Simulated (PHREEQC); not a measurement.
Part of a PHREEQC output (Pitzer model, pitzer.dat) (species under 1e-09 mol/kgw left out):

```
Initial solution 1.

-----------------------------Solution composition------------------------------

	Elements           Molality       Moles

	B                 2.700e-03   2.700e-03
	C(4)              3.100e-05   3.100e-05
	Cl                1.400e-04   1.400e-04
	Li                1.400e-04   1.400e-04
	Na                6.200e-05   6.200e-05

----------------------------Description of solution----------------------------

                                       pH  =   7.290      Charge balance
                                       pe  =   4.000
    Specific Conductance (µS/cm,  70°C)  = 45
                        Density (g/cm³)  =   0.97782
                               Volume (L)  =   1.02286
                        Activity of water  =   1.000
                 Ionic strength (mol/kgw)  =   2.021e-04
                       Mass of water (kg)  =   1.000e+00
                 Total alkalinity (eq/kg)  =   6.200e-05
                       Total CO2 (mol/kg)  =   3.100e-05
                       Temperature (°C)  =  70.00
                  Electrical balance (eq)  =   1.526e-14
 Percent error, 100*(Cat-|An|)/(Cat+|An|)  =   0.00
                               Iterations  =   6
                         Gamma iterations  =   2
                      Osmotic coefficient  =   0.99924
                         Density of water  =   0.97776
                                  Total H  = 1.110206e+02
                                  Total O  = 5.551444e+01

----------------------------Distribution of species----------------------------

                                                    MacInnes  MacInnes
                                MacInnes       Log       Log       Log    mole V
   Species          Molality    Activity  Molality  Activity     Gamma  cm³/mol

   OH-             3.211e-06   3.152e-06    -5.493    -5.501    -0.008     -4.27
   H+              5.215e-08   5.125e-08    -7.283    -7.290    -0.008      0.00
   H2O             5.551e+01   9.999e-01     1.744    -0.000     0.000     18.43
B             2.700e-03
   B(OH)3          2.669e-03   2.669e-03    -2.574    -2.574     0.000     41.43
   B(OH)4-         3.060e-05   3.004e-05    -4.514    -4.522    -0.008     (0)
   B3O3(OH)4-      1.122e-08   1.100e-08    -7.950    -7.958    -0.009     (0)
C(4)          3.100e-05
   HCO3-           2.814e-05   2.764e-05    -4.551    -4.558    -0.008     25.75
   CO2             2.814e-06   2.814e-06    -5.551    -5.551     0.000     36.77
   CO3-2           4.225e-08   3.921e-08    -7.374    -7.407    -0.032     -4.05
Cl            1.400e-04
   Cl-             1.400e-04   1.375e-04    -3.854    -3.862    -0.008     17.73
Li            1.400e-04
   Li+             1.400e-04   1.376e-04    -3.854    -3.861    -0.008     -2.44
Na            6.200e-05
   Na+             6.200e-05   6.092e-05    -4.208    -4.215    -0.008     -0.11

------------------------------Saturation indices-------------------------------

  Phase               SI** log IAP   log K(343 K,   1 atm)

  Borax           -16.61     -4.14   12.46  Na2(B4O5(OH)4):8H2O
  Boric_acid,s     -2.54     -2.57   -0.03  B(OH)3
  CO2(g)           -3.70     -5.55   -1.85  CO2
  H2O(g)           -0.51     -0.00    0.51  H2O
  Halite           -9.69     -8.08    1.62  NaCl
  NaB5O8:5H2O     -15.69     -9.79    5.89  NaB5O8:5H2O
  NaBO2:4H2O       -9.07      0.50    9.57  NaBO2:4H2O
  Nahcolite        -8.17    -18.91  -10.74  NaHCO3
  Natron          -15.01    -15.84   -0.82  Na2CO3:10H2O
  Trona           -23.37    -34.75  -11.38  Na3H(CO3)2:2H2O

**For a gas, SI = log10(fugacity). Fugacity = pressure * phi / 1 atm.
  For ideal gases, phi = 1.
```

What share of the C does its main species hold, and what mean charge does dissolved C carry?

HCO3- holds 91 % of the C; over all its species the charge per C is -0.91.

Precipitation was switched off in this run. Away from 25 °C the constants follow the database's enthalpies or fits; those with neither stay at their 25 °C values. Rows of some solids may be left out of the saturation table. The pe isn't typed and stays at its default of 4, so the indices of metals, sulfur and redox gases mean little. The printed conductance leaves out ions that have no diffusion coefficient in the database. Solids whose constants lack an enthalpy keep their 25 °C log K in the table.
